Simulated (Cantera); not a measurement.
Cantera with NASA thermochemical tables; ideal gases at 1 bar, condensed phases pure. Values are per mole of reaction as written; species without (g) are pure solids or liquids, kept so even where they would boil at 1 bar.

Question: Between 423 and 598 K, where is each reaction favourable under standard conditions?
- 6 NiS + C → 2 Ni3S2 + CS2(g)
- Ni3S2 + CS2(g) → Ni3S4 + C

Answer: 
- 6 NiS + C → 2 Ni3S2 + CS2(g): ΔG° is 135 kJ at 423 K and 104 kJ at 598 K; it stays positive (K < 1). ΔH° is 208 kJ and ΔS° 174 J/K at 598 K.
- Ni3S2 + CS2(g) → Ni3S4 + C: ΔG° is -126 kJ at 423 K and -96 kJ at 598 K; it stays negative (K > 1). ΔH° is -196 kJ and ΔS° -168 J/K at 598 K.
